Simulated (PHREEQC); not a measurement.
Consider water at 20 °C with 0.015 mol/kgw SrCl2, 0.0077 mol/kgw Na2SO4 and 0.0039 mol/kgw KCl. Closed to the air; pH follows from the charge balance.

Computed with PHREEQC (Pitzer model, pitzer.dat).

Precipitation was switched off in this run.

Problem. Predict the specific conductance, density, osmotic coefficient.

Solution. specific conductance 4720 µS/cm; density 1.001 g/cm³; osmotic coefficient 0.870.

The solution is supersaturated, for example in Celestite, so a real one may precipitate; this is no full list.
